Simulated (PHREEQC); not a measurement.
PHREEQC input (Pitzer model, pitzer.dat):

```
SOLUTION 1
  temp 20
  units mol/kgw
  pH 7 charge
  S(6) 0.0129
  Ca 0.0044
  Na 0.017
END
```

Output (species under 1e-12 mol/kgw left out):

```
Initial solution 1.

-----------------------------Solution composition------------------------------

	Elements           Molality       Moles

	Ca                4.400e-03   4.400e-03
	Na                1.700e-02   1.700e-02
	S(6)              1.290e-02   1.290e-02

----------------------------Description of solution----------------------------

                                       pH  =   7.158      Charge balance
                                       pe  =   4.000
    Specific Conductance (µS/cm,  20°C)  = 2443
                        Density (g/cm³)  =   0.99992
                               Volume (L)  =   1.00188
                        Activity of water  =   0.999
                 Ionic strength (mol/kgw)  =   4.310e-02
                       Mass of water (kg)  =   1.000e+00
                 Total alkalinity (eq/kg)  =   6.081e-18
                       Temperature (°C)  =  20.00
                  Electrical balance (eq)  =  -2.603e-13
 Percent error, 100*(Cat-|An|)/(Cat+|An|)  =  -0.00
                               Iterations  =   6
                         Gamma iterations  =   3
                      Osmotic coefficient  =   0.83784
                         Density of water  =   0.99820
                                  Total H  = 1.110124e+02
                                  Total O  = 5.555782e+01

----------------------------Distribution of species----------------------------

                                                    MacInnes  MacInnes
                                MacInnes       Log       Log       Log    mole V
   Species          Molality    Activity  Molality  Activity     Gamma  cm³/mol

   OH-             1.227e-07   9.852e-08    -6.911    -7.006    -0.095     -4.12
   H+              8.479e-08   6.945e-08    -7.072    -7.158    -0.087      0.00
   H2O             5.551e+01   9.995e-01     1.744    -0.000     0.000     18.05
Ca            4.400e-03
   Ca+2            4.400e-03   1.510e-03    -2.357    -2.821    -0.464    -17.74
Na            1.700e-02
   Na+             1.700e-02   1.416e-02    -1.770    -1.849    -0.079     -1.51
S(6)          1.290e-02
   SO4-2           1.290e-02   5.472e-03    -1.889    -2.262    -0.372     14.60
   HSO4-           3.787e-08   3.154e-08    -7.422    -7.501    -0.079     40.06

------------------------------Saturation indices-------------------------------

  Phase               SI** log IAP   log K(293 K,   1 atm)

  Glauberite       -5.73    -11.04   -5.31  Na2Ca(SO4)2
  Gypsum           -0.49     -5.08   -4.60  CaSO4:2H2O
  H2O(g)           -1.63     -0.00    1.63  H2O
  Mirabilite       -4.50     -5.96   -1.46  Na2SO4:10H2O
  Portlandite     -11.64    -16.83   -5.19  Ca(OH)2
  Thenardite       -5.68     -5.96   -0.28  Na2SO4

**For a gas, SI = log10(fugacity). Fugacity = pressure * phi / 1 atm.
  For ideal gases, phi = 1.
```

Precipitation was switched off in this run. Complexes and solids missing from the database can't appear. Rows of some solids may be left out of the saturation table. The pe isn't typed and stays at its default of 4, so the indices of metals, sulfur and redox gases mean little.
